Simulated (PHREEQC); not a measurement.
A solution holds 0.15 mol/kgw Na2S, 0.14 mol/kgw HCl and 0.08 mol/kgw NaAsO2, at 20 °C. Closed to the air; pH follows from the charge balance.

Equilibrium calculation in PHREEQC: ion-association model, wateq4f.dat.

```tsv
quantity	before	after
pH	12.40	12.82
ionic strength (mol/kgw)	0.417	0.469
HS- (mol/kgw)	0.0608	0.0542
H2S (mol/kgw)	1.46e-7	4.84e-8
```

**Question.** What was changed between the two runs?
A) NaAsO2 replaced by NaCl at the same molality
B) NaAsO2 left out
C) HCl left out
D) temperature from 20 to 40 °C
E) HCl from 0.14 to 0.28 mol/kgw

**Answer.** C, HCl left out

Precipitation was switched off in this run. With this much S-2 the pH rests on the database's HS-/S-2 constant; if that pK is higher, the solution is more alkaline. The database's pK near 12.9 for HS-/S-2 is now thought far too low, so its S-2 is overstated.
